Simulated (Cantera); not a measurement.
Standard-state values (1 bar) from the NASA 1993 polynomials, evaluated with Cantera. Values are per mole of reaction as written; species without (g) are pure solids or liquids, kept so even where they would boil at 1 bar. NbO: taken at fixed stoichiometry.

Task: Between 300 and 1898 K, where is each reaction favourable under standard conditions?
- 4 NbO + 6 OH(g) = 3 H2(g) + 2 Nb2O5

Result: 
- 4 NbO + 6 OH(g) = 3 H2(g) + 2 Nb2O5: ΔG° is -2171 kJ at 300 K and -1263 kJ at 1898 K; it stays negative (K > 1). ΔH° is -2071 kJ and ΔS° -426 J/K at 1898 K.
